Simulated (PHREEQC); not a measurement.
Make-up at 53 °C: 0.15 mmol/kgw NH3, 0.67 mmol/kgw NaAlO2 and 0.031 mmol/kgw NaOH. Closed to the air; pH follows from the charge balance.

Model: ion-association model, phreeqc.dat, run in PHREEQC.

Give the saturation index SI = log(IAP/K) of Al(OH)3(a) (Al(OH)3), Gibbsite (Al(OH)3), before anything precipitates. Which could form?

Al(OH)3(a) -1.28; Gibbsite +1.17. Supersaturated: Gibbsite. (pH 8.99.)

At this temperature some constants are extrapolated from 25 °C, and those without enthalpy data are left unchanged.

A positive SI says that a solid can form, not how fast.
